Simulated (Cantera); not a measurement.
An isothermal, constant-pressure homogeneous reactor starts with CH4 : CO2 : N2 = 1 : 3.2 : 0.012 (molar parts), at 1625 K and 1.01 bar.

Model: GRI-Mech 3.0 (53 species, 325 reactions), integrated in Cantera.

One state of this run: x CH4 = 0.230; x CO2 = 0.757; x HO2 = <1e-12; x CO = 0.000517; x HCO = 9.21e-9; x CH2 = 5.83e-8. x: mole fraction; the columns are a selection and need not sum to one.

Q: Which value of t (s) does it belong to?
A. 0.000400
B. 0.0400
C. 0.00149
D. 0.000772

A: C, 0.00149
